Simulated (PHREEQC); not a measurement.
Part of a PHREEQC output (ion-association model, phreeqc.dat) (species under 1e-09 mol/kgw left out):

```
Initial solution 1.

-----------------------------Solution composition------------------------------

	Elements           Molality       Moles

	C(4)              1.400e-01   1.400e-01
	Cl                5.200e-03   5.200e-03
	K                 1.940e-01   1.940e-01
	Na                5.200e-03   5.200e-03

----------------------------Description of solution----------------------------

                                       pH  =   9.556      Charge balance
                                       pe  =   4.000
    Specific Conductance (µS/cm,  45°C)  = 27910
                        Density (g/cm³)  =   1.00230
                               Volume (L)  =   1.01405
                        Activity of water  =   0.994
                 Ionic strength (mol/kgw)  =   2.488e-01
                       Mass of water (kg)  =   1.000e+00
                 Total alkalinity (eq/kg)  =   1.940e-01
                       Total CO2 (mol/kg)  =   1.400e-01
                       Temperature (°C)  =  45.00
                  Electrical balance (eq)  =  -1.587e-10
 Percent error, 100*(Cat-|An|)/(Cat+|An|)  =  -0.00
                               Iterations  =   7
                                  Total H  = 1.110988e+02
                                  Total O  = 5.592640e+01

----------------------------Distribution of species----------------------------

                                               Log       Log       Log    mole V
   Species          Molality    Activity  Molality  Activity     Gamma  cm³/mol

   OH-             2.123e-04   1.444e-04    -3.673    -3.840    -0.167     -2.97
   H2O             5.551e+01   9.942e-01     1.744    -0.003     0.000     18.19
C(4)          1.400e-01
   HCO3-           8.608e-02   6.245e-02    -1.065    -1.204    -0.139     26.61
   CO3-2           5.173e-02   1.433e-02    -1.286    -1.844    -0.558     -3.04
   NaCO3-          2.088e-03   1.525e-03    -2.680    -2.817    -0.137      1.77
   NaHCO3          6.623e-05   7.013e-05    -4.179    -4.154     0.025      1.80
   CO2             3.207e-05   3.396e-05    -4.494    -4.469     0.025     35.41
Cl            5.200e-03
   Cl-             5.200e-03   3.592e-03    -2.284    -2.445    -0.161     18.78
K             1.940e-01
   K+              1.940e-01   1.332e-01    -0.712    -0.876    -0.163      9.90
Na            5.200e-03
   Na+             3.045e-03   2.221e-03    -2.516    -2.654    -0.137     -0.11
   NaCO3-          2.088e-03   1.525e-03    -2.680    -2.817    -0.137      1.77
   NaHCO3          6.623e-05   7.013e-05    -4.179    -4.154     0.025      1.80

------------------------------Saturation indices-------------------------------

  Phase               SI** log IAP   log K(318 K,   1 atm)

  CO2(g)           -2.80     -4.47   -1.67  CO2
  H2(g)           -27.21    -30.34   -3.13  H2
  H2O(g)           -1.03     -0.00    1.03  H2O
  Halite           -6.68     -5.10    1.59  NaCl
  O2(g)           -22.64    -25.65   -3.01  O2
  Sylvite          -4.31     -3.32    0.99  KCl

**For a gas, SI = log10(fugacity). Fugacity = pressure * phi / 1 atm.
  For ideal gases, phi = 1.
```

**Question.** What share of the C does its main species hold, and what mean charge does dissolved C carry?

**Answer.** HCO3- holds 61 % of the C; over all its species the charge per C is -1.37.

This is a speciation only: nothing precipitates in the calculation. Constants without temperature data keep their 25 °C values here. Rows of some solids may be left out of the saturation table. The pe isn't typed and stays at its default of 4, so the indices of metals, sulfur and redox gases mean little. Solids whose constants lack an enthalpy keep their 25 °C log K in the table.
